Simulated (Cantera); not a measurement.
Cantera run:

```python
import numpy as np
import cantera as ct

gas_names = """
    N2O H2 ZrO2 H2O NH3 NO2 H2O2
""".split()
cond_names = """
    ZrN(s) ZrN(L) Zr(a) Zr(b) Zr(L)
""".split()


# ... load() reads the species with a 1 bar reference pressure and builds the phases ...
species = {s.name: s for s in load("nasa_gas.yaml", gas_names) + load("nasa_condensed.yaml", cond_names)}
# Each term lists the table entries of one substance; the one whose range holds T is used.
reactions = {
    'N2O(g) + 5 H2(g) + 2 ZrO2(g) = 2 ZrN + 5 H2O(g)':
        [(-1, ['N2O']), (-5, ['H2']), (-2, ['ZrO2']), (2, ['ZrN(s)', 'ZrN(L)']), (5, ['H2O'])],
    '5 Zr + 2 NH3(g) + 3 NO2(g) = 5 ZrN + 3 H2O2(g)':
        [(-5, ['Zr(a)', 'Zr(b)', 'Zr(L)']), (-2, ['NH3']), (-3, ['NO2']), (5, ['ZrN(s)', 'ZrN(L)']), (3, ['H2O2'])],
}


def pick(names, T):
    return next(species[n] for n in names if species[n].thermo.min_temp <= T <= species[n].thermo.max_temp)


results = []
for label, terms in reactions.items():
    print(label)
    print("     T/K   dH/kJ  dS/(J/K)   dG/kJ   log10 K")
    for T in [575, 650, 725, 800, 875, 950, 1025, 1100]:
        used = [(nu, pick(names, T)) for nu, names in terms]
        dH = sum(nu * s.thermo.h(T) for nu, s in used) / 1e6
        dS = sum(nu * s.thermo.s(T) for nu, s in used) / 1e3
        dG = dH - T * dS / 1e3
        logK = -dG * 1e6 / (ct.gas_constant * T * np.log(10))
        results.append((label, T, dH, dS, dG, logK, [s.name for _, s in used]))
        print(f"{T:8g} {dH:8.1f} {dS:8.1f} {dG:8.1f} {logK:8.2f}")
```

Result:

```
N2O(g) + 5 H2(g) + 2 ZrO2(g) = 2 ZrN + 5 H2O(g)
     T/K   dH/kJ  dS/(J/K)   dG/kJ   log10 K
     575  -1456.1   -416.3  -1216.7   110.53
     650  -1457.8   -419.0  -1185.4    95.26
     725  -1459.2   -421.1  -1153.9    83.13
     800  -1460.4   -422.7  -1122.3    73.27
     875  -1461.5   -424.0  -1090.5    65.10
     950  -1462.4   -425.0  -1058.7    58.21
    1025  -1462.9   -425.5  -1026.8    52.32
    1100  -1463.2   -425.8   -994.8    47.24
5 Zr + 2 NH3(g) + 3 NO2(g) = 5 ZrN + 3 H2O2(g)
     T/K   dH/kJ  dS/(J/K)   dG/kJ   log10 K
     575  -2236.6   -380.8  -2017.6   183.28
     650  -2233.6   -376.0  -1989.2   159.85
     725  -2230.9   -372.0  -1961.2   141.30
     800  -2228.3   -368.7  -1933.4   126.24
     875  -2226.1   -366.0  -1905.9   113.77
     950  -2224.1   -363.8  -1878.5   103.29
    1025  -2222.3   -361.9  -1851.3    94.34
    1100  -2220.7   -360.4  -1824.2    86.62
```

Standard-state values (1 bar) from the NASA 1993 polynomials, evaluated with Cantera. ZrN: taken at fixed stoichiometry. Condensed species are held in their standard states even where they would react or evaporate.
